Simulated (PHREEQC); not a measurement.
**Reverse-osmosis permeate**

Synthetic water in mmol/kgw, 25 °C, pH 6.52, pe 12.2:

```json
[
 {"constituent": "Na", "mmol/kgw": "0.304"},
 {"constituent": "K", "mmol/kgw": "0.0466"},
 {"constituent": "Ca", "mmol/kgw": "0.426"},
 {"constituent": "Mg", "mmol/kgw": "0.0764"},
 {"constituent": "Cl", "mmol/kgw": "0.105"},
 {"constituent": "S(6)", "mmol/kgw": "0.148"},
 {"constituent": "Alkalinity (meq/kgw)", "mmol/kgw": "0.906"},
 {"constituent": "Br", "mmol/kgw": "0.00674"},
 {"constituent": "B", "mmol/kgw": "0.0132"},
 {"constituent": "Zn", "mmol/kgw": "0.000147"},
 {"constituent": "Li", "mmol/kgw": "0.00814"},
 {"constituent": "Ba", "mmol/kgw": "0.0314"}
]
```

Valence states are taken as typed.

Computed with PHREEQC (ion-association model, phreeqc.dat).

The ionic strength is 0.00200 mol/kgw and the specific conductance is 143 µS/cm. The charge-balance error is 4.2 %.

| species | molality | activity | log γ |
|---|---|---|---|
| HCO3- | 0.000901 | 0.000858 | -0.021 |
| CO2 | 0.000582 | 0.000583 | 0.000 |
| Ca+2 | 0.000415 | 0.000342 | -0.085 |
| Na+ | 0.000304 | 0.000289 | -0.021 |
| SO4-2 | 0.000138 | 0.000113 | -0.085 |
| Cl- | 0.000105 | 9.99e-5 | -0.022 |
| Mg+2 | 7.41e-5 | 6.11e-5 | -0.084 |
| K+ | 4.66e-5 | 4.43e-5 | -0.022 |
| Ba+2 | 2.98e-5 | 2.45e-5 | -0.086 |
| H3BO3 | 1.32e-5 | 1.32e-5 | 0.000 |

No solid was allowed to form. Examples of supersaturated solids here: Barite. Others may be too.
